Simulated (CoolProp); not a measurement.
A single-stage vapour-compression cycle with the fluid: evaporating at 210.15 K (dew point), condensing at 280.15 K (bubble point), superheat 10 K, subcooling 5 K, compressor efficiency 0.8, no pressure losses. The same conditions are run with several fluids, on thermodynamics alone (safety and materials aside).

The numbers come from the reference Helmholtz-energy equation of state of each fluid (R1234yf: Lemmon 2022; propane: Lemmon 2009; hydrogen sulfide: Lemmon 2006; CH3F (R41): Lemmon 2006; R404A: Lemmon 2003) in CoolProp. Blends and air are pseudo-pure fits.

```
fluid             cooling COP  pressure ratio  discharge temperature (K)  refrigerating effect (kJ/kg)  volumetric capacity (kJ/m³)
----------------  -----------  --------------  -------------------------  ----------------------------  ---------------------------
R1234yf                  1.79            22.7                      311.9                           126                          139
propane                     ?               ?                      333.8                           309                          275
hydrogen sulfide         1.74            14.3                      466.8                             ?                          715
CH3F (R41)               1.63            11.1                          ?                           329                            ?
R404A                    1.73            18.9                      325.3                           134                          292
```

Question: Some entries are withheld; supply them.

Answer: 
- propane, cooling COP: 1.85
- propane, pressure ratio: 16.1
- hydrogen sulfide, refrigerating effect (kJ/kg): 428
- CH3F (R41), discharge temperature (K): 408.3
- CH3F (R41), volumetric capacity (kJ/m³): 1430
